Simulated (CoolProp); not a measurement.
Vapour-liquid equilibrium of R134a (1) + CF3OCH3 (HFE-143m) (2) at 7.01 bar; x and y are mole fractions of (1).

Computed with CoolProp (multi-fluid Helmholtz-energy mixture model, Tillner-Roth 1994 and Akasaka 2012; pair parameters Bell 2016).

### Question
Give the bubble temperature and the first vapour's composition at x = 0.35, 0.425, 0.5. Is there an azeotrope?

### Answer
x = 0.35: 302.7 K, y = 0.381; x = 0.425: 302.3 K, y = 0.456; x = 0.5: 301.9 K, y = 0.530. No azeotrope shows between x = 0.05 and 0.95.

The pair parameters rest on a limited set of measurements; away from them the model extrapolates.
